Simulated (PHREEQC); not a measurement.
Predominance of Cd at 25 °C: total Cd 0.0002 mol/kgw, in an inert sodium salt; pH is set by adding NaOH or an inert acid, and the ionic strength runs from 0.011 to 0.54 mol/kgw over the map. No CO2 enters from the air. The second axis is log10 of total C(4) in mol/kgw; Cd is present as Cd, under 0.21 atm of O2. The run lets Cd(OH)2, Otavite precipitate or redissolve, and no other solid.  Each point names the form that holds most of the Cd.

Model: ion-association model, wateq4f.dat, run in PHREEQC.

```
log total C(4) | pH from 4 to 13 in steps of 0.56
    -1 | AACCCCCCCCCCCCBBB
  -1.5 | AAACCCCCCCCCCCBBB
    -2 | AAACCCCCCCCCCCBBB
  -2.5 | AAAACCCCCCCCCCBBB
    -3 | AAAACCCCCCCCCBBBB
  -3.5 | AAAAACCCCCCCCBBBB
    -4 | AAAAAAAAACCBBBBBB
  -4.5 | AAAAAAAAABBBBBBBB
    -5 | AAAAAAAAABBBBBBBB
  -5.5 | AAAAAAAAABBBBBBBB
    -6 | AAAAAAAAABBBBBBBB
  -6.5 | AAAAAAAAABBBBBBBB
    -7 | AAAAAAAAABBBBBBBB
```

Key: A = Cd+2, B = Cd(OH)2 (solid), C = Otavite (solid).

Phases and species missing from the database can't appear, and slow reactions may keep a real system off this map.
